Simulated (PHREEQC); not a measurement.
**Ultrapure water in contact with air or piping: speciation**

Synthetic water in mg/kgw, 54 °C, pH 5.87, pe 11.2: Na 0.0468; K 5.17e-05; Ca 0.131; Mg 0.0372; Cl 0.0366; S(6) as SO4 0.0688; Alkalinity as HCO3 0.522; B 0.00128; Si as SiO2 0.00156; Ni 8.93e-05; Pb 0.000795; O(0) (dissolved oxygen) 0.00144; F 0.00108.

Valence states are taken as typed.

All values are PHREEQC results (ion-association model, wateq4f.dat), not measurements.

Question: Give the saturation index SI = log(IAP/K) of SiO2(a) (SiO2), Cerrusite (PbCO3), Pb(OH)2 (Pb(OH)2), before anything precipitates. Which could form?

Answer: SiO2(a) -5.09; Cerrusite -4.92; Pb(OH)2 -3.94. All of them are undersaturated. (pH 5.87.)

Constants without temperature data keep their 25 °C values here. SiF6-2 is the database's only silicon fluoride. Real BF4- forms and hydrolyses slowly; the run takes it at equilibrium.
